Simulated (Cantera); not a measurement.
An adiabatic, constant-pressure homogeneous reactor starts with CH4 : O2 : N2 : H2O = 1 : 1.25 : 4.7 : 0.21 (molar parts), equivalence ratio 1.6, at 1575 K and 398 Torr.

Model: GRI-Mech 3.0 (53 species, 325 reactions), integrated in Cantera.

x: mole fraction; the columns are a selection and need not sum to one.

```json
[
 {"t (s)": "8.00e-6", "T (K)": "1575", "x CH4": "0.140", "x O2": "0.175", "x H2O": "0.0293", "x HO2": "9.66e-7", "x C2H": "<1e-12", "x CH2O": "(withheld)", "x H2O2": "2.09e-8"},
 {"t (s)": "2.18e-5", "T (K)": "1575", "x CH4": "0.140", "x O2": "0.175", "x H2O": "0.0293", "x HO2": "2.44e-6", "x C2H": "<1e-12", "x CH2O": "(withheld)", "x H2O2": "8.09e-8"},
 {"t (s)": "5.96e-5", "T (K)": "1575", "x CH4": "0.140", "x O2": "0.175", "x H2O": "0.0293", "x HO2": "5.28e-6", "x C2H": "<1e-12", "x CH2O": "(withheld)", "x H2O2": "2.10e-7"},
 {"t (s)": "0.000163", "T (K)": "1575", "x CH4": "0.139", "x O2": "0.175", "x H2O": "0.0294", "x HO2": "7.61e-6", "x C2H": "<1e-12", "x CH2O": "(withheld)", "x H2O2": "3.22e-7"},
 {"t (s)": "0.000444", "T (K)": "1577", "x CH4": "0.138", "x O2": "0.174", "x H2O": "0.0301", "x HO2": "1.43e-5", "x C2H": "<1e-12", "x CH2O": "(withheld)", "x H2O2": "6.35e-7"},
 {"t (s)": "0.00121", "T (K)": "2582", "x CH4": "3.80e-7", "x O2": "0.00202", "x H2O": "0.170", "x HO2": "6.25e-7", "x C2H": "8.14e-8", "x CH2O": "(withheld)", "x H2O2": "4.53e-8"},
 {"t (s)": "0.00330", "T (K)": "2653", "x CH4": "<1e-12", "x O2": "0.00103", "x H2O": "0.171", "x HO2": "4.29e-7", "x C2H": "<1e-12", "x CH2O": "1.81e-9", "x H2O2": "3.83e-8"},
 {"t (s)": "0.00902", "T (K)": "2651", "x CH4": "<1e-12", "x O2": "0.000975", "x H2O": "0.171", "x HO2": "4.10e-7", "x C2H": "<1e-12", "x CH2O": "1.83e-9", "x H2O2": "3.72e-8"},
 {"t (s)": "0.0246", "T (K)": "2650", "x CH4": "<1e-12", "x O2": "0.000963", "x H2O": "0.171", "x HO2": "4.05e-7", "x C2H": "<1e-12", "x CH2O": "1.84e-9", "x H2O2": "3.68e-8"},
 {"t (s)": "0.0671", "T (K)": "2650", "x CH4": "<1e-12", "x O2": "0.000963", "x H2O": "0.171", "x HO2": "4.05e-7", "x C2H": "<1e-12", "x CH2O": "1.84e-9", "x H2O2": "3.68e-8"},
 {"t (s)": "0.183", "T (K)": "2650", "x CH4": "<1e-12", "x O2": "0.000963", "x H2O": "0.171", "x HO2": "4.05e-7", "x C2H": "<1e-12", "x CH2O": "1.84e-9", "x H2O2": "3.68e-8"},
 {"t (s)": "0.500", "T (K)": "2650", "x CH4": "<1e-12", "x O2": "0.000963", "x H2O": "0.171", "x HO2": "4.05e-7", "x C2H": "<1e-12", "x CH2O": "1.84e-9", "x H2O2": "3.68e-8"}
]
```

Q: Fill in the missing entries.

A: 
- 8.00e-6, x CH2O: 5.07e-8
- 2.18e-5, x CH2O: 4.32e-7
- 5.96e-5, x CH2O: 4.01e-6
- 0.000163, x CH2O: 4.19e-5
- 0.000444, x CH2O: 0.000431
- 0.00121, x CH2O: 2.02e-7
